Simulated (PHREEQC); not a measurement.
Part of a PHREEQC output (ion-association model, phreeqc.dat) (species under 1e-09 mol/kgw left out):

```
Initial solution 1.

-----------------------------Solution composition------------------------------

	Elements           Molality       Moles

	Cl                1.800e-03   1.800e-03
	Na                1.800e-03   1.800e-03
	S(6)              1.500e-02   1.500e-02

----------------------------Description of solution----------------------------

                                       pH  =   1.711      Charge balance
                                       pe  =   4.000
    Specific Conductance (µS/cm,  25°C)  = 8443
                        Density (g/cm³)  =   1.00261
                               Volume (L)  =   0.99897
                        Activity of water  =   0.999
                 Ionic strength (mol/kgw)  =   3.135e-02
                       Mass of water (kg)  =   1.000e+00
                 Total alkalinity (eq/kg)  =  -3.000e-02
                       Temperature (°C)  =  25.00
                           Pressure (atm)  = 100.00
                  Electrical balance (eq)  =  -1.173e-12
 Percent error, 100*(Cat-|An|)/(Cat+|An|)  =  -0.00
                               Iterations  =   9
                                  Total H  = 1.110424e+02
                                  Total O  = 5.556622e+01

----------------------------Distribution of species----------------------------

                                               Log       Log       Log    mole V
   Species          Molality    Activity  Molality  Activity     Gamma  cm³/mol

   H+              2.231e-02   1.948e-02    -1.652    -1.711    -0.059      0.00
   H2O             5.551e+01   9.993e-01     1.744    -0.000     0.000     17.99
Cl            1.800e-03
   Cl-             1.800e-03   1.519e-03    -2.745    -2.818    -0.074     18.27
Na            1.800e-03
   Na+             1.766e-03   1.503e-03    -2.753    -2.823    -0.070     -0.96
   NaSO4-          3.359e-05   2.870e-05    -4.474    -4.542    -0.068     14.37
S(6)          1.500e-02
   HSO4-           7.691e-03   6.522e-03    -2.114    -2.186    -0.072     40.19
   SO4-2           7.275e-03   3.820e-03    -2.138    -2.418    -0.280     14.60
   NaSO4-          3.359e-05   2.870e-05    -4.474    -4.542    -0.068     14.37

------------------------------Saturation indices-------------------------------

  Phase               SI** log IAP   log K(298 K, 100 atm)

  H2(g)           -11.47    -14.62   -3.15  H2
  H2O(g)           -1.47     -0.00    1.47  H2O
  Halite           -7.23     -5.64    1.59  NaCl
  O2(g)           -60.28    -63.23   -2.95  O2

**For a gas, SI = log10(fugacity). Fugacity = pressure * phi / 1 atm.
  For ideal gases, phi = 1.
```

Question: What share of the S does its main species hold, and what mean charge does dissolved S carry?

Answer: HSO4- holds 51 % of the S; over all its species the charge per S is -1.49.

No solid was allowed to form. Species that the database lacks are ignored. Under pressure, the constants of complexes without a molar volume in the database are unreliable. Rows of some solids may be left out of the saturation table. The pe isn't typed and stays at its default of 4, so the indices of metals, sulfur and redox gases mean little. Solids without a molar volume get a wrong pressure term in the table.
